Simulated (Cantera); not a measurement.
Predominance diagram of Fe at 1202 °C against the partial pressures of O2 and H2O (log10, bar). Standard-state values (1 bar) from the NASA 1993 polynomials, evaluated with Cantera. Candidates: Fe(γ), FeO(s), Fe(OH)2(s), Fe(OH)3(s), Fe2O3(s), Fe3O4(s). Only these pure phases compete in this equilibrium. FeO: taken at fixed stoichiometry.

**Question.** Which phase is stable at these pairs, and which metal-bearing vapour leads over it? (-7.8, -16); (-1.1, -4); (-1.1, -14.7); (-5.6, -10.7); (-6.1, -2.7); (-4.4, -12); (-0.6, -8)

**Answer.** 
```csv
log p(O2),log p(H2O),phase,chief vapour,log p (bar)
-7.8,-16,Fe3O4(s),Fe,-9.5
-1.1,-4,Fe2O3(s),Fe(OH)2,-10.2
-1.1,-14.7,Fe2O3(s),FeO,-11.2
-5.6,-10.7,Fe3O4(s),FeO,-10.4
-6.1,-2.7,Fe3O4(s),Fe(OH)2,-8.0
-4.4,-12,Fe3O4(s),FeO,-10.6
-0.6,-8,Fe2O3(s),FeO,-11.4
```
